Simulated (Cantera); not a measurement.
A freely propagating, adiabatic, planar premixed flame of C2H6 : O2 : N2 = 1 : 2.5 : 9.4 (molar parts), equivalence ratio 1.4, unburnt at 475 K and 165 Torr; mixture-averaged transport, grid criteria slope 0.08 and curve 0.16, no radiation.

Cantera simulation using GRI-Mech 3.0 (53 species, 325 reactions); the numbers are that mechanism's predictions, not measurements. Burning velocities carry a grid error of a few per cent, more on coarse grids.

Question: What does this change do: 0.33 parts CO2 added?

Answer: 
```json
[
 {"quantity": "laminar burning velocity", "before": "82.6 cm/s", "after": "73.9 cm/s"},
 {"quantity": "thermal thickness", "before": "1.48 mm", "after": "1.59 mm"},
 {"quantity": "peak x(CH2CO)", "before": "0.00108", "after": "0.00103"},
 {"quantity": "peak x(H2O2)", "before": "4.63e-5", "after": "5.48e-5"},
 {"quantity": "peak x(CH2O)", "before": "0.00239", "after": "0.00234"},
 {"quantity": "peak x(CH4)", "before": "0.00542", "after": "0.00502"}
]
```
